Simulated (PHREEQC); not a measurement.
PHREEQC input (Pitzer model, pitzer.dat):

```
SOLUTION 1
  temp 65
  units mol/kgw
  pH 7 charge
  C(4) 0.28
  K 0.28
END
```

Output (species under 1e-12 mol/kgw left out):

```
Initial solution 1.

-----------------------------Solution composition------------------------------

	Elements           Molality       Moles

	C(4)              2.800e-01   2.800e-01
	K                 2.800e-01   2.800e-01

----------------------------Description of solution----------------------------

                                       pH  =   7.854      Charge balance
                                       pe  =   4.000
    Specific Conductance (µS/cm,  65°C)  = 50794
                        Density (g/cm³)  =   0.99787
                               Volume (L)  =   1.03014
                        Activity of water  =   0.991
                 Ionic strength (mol/kgw)  =   2.848e-01
                       Mass of water (kg)  =   1.000e+00
                 Total alkalinity (eq/kg)  =   2.800e-01
                       Total CO2 (mol/kg)  =   2.800e-01
                       Temperature (°C)  =  65.00
                  Electrical balance (eq)  =   7.190e-13
 Percent error, 100*(Cat-|An|)/(Cat+|An|)  =   0.00
                               Iterations  =  11
                         Gamma iterations  =   3
                      Osmotic coefficient  =   0.90826
                         Density of water  =   0.98054
                                  Total H  = 1.112827e+02
                                  Total O  = 5.634137e+01

----------------------------Distribution of species----------------------------

                                                    MacInnes  MacInnes
                                MacInnes       Log       Log       Log    mole V
   Species          Molality    Activity  Molality  Activity     Gamma  cm³/mol

   OH-             1.262e-05   8.904e-06    -4.899    -5.050    -0.152     -3.08
   H+              2.278e-08   1.399e-08    -7.642    -7.854    -0.212      0.00
   H2O             5.551e+01   9.909e-01     1.744    -0.004     0.000     18.37
C(4)          2.800e-01
   HCO3-           2.703e-01   1.826e-01    -0.568    -0.739    -0.170     26.82
   CO2             4.856e-03   4.995e-03    -2.314    -2.301     0.012     36.47
   CO3-2           4.844e-03   9.357e-04    -2.315    -3.029    -0.714     -0.92
K             2.800e-01
   K+              2.800e-01   1.948e-01    -0.553    -0.710    -0.158     10.27

------------------------------Saturation indices-------------------------------

  Phase               SI** log IAP   log K(338 K,   1 atm)

  CO2(g)           -0.49     -2.30   -1.82  CO2
  H2O(g)           -0.61     -0.00    0.61  H2O
  Kalicinite       -1.65    -11.59   -9.94  KHCO3

**For a gas, SI = log10(fugacity). Fugacity = pressure * phi / 1 atm.
  For ideal gases, phi = 1.
```

No solid was allowed to form. Complexes and solids missing from the database can't appear. Constants without temperature data keep their 25 °C values here. Rows of some solids may be left out of the saturation table. The pe isn't typed and stays at its default of 4, so the indices of metals, sulfur and redox gases mean little. Solids whose constants lack an enthalpy keep their 25 °C log K in the table.
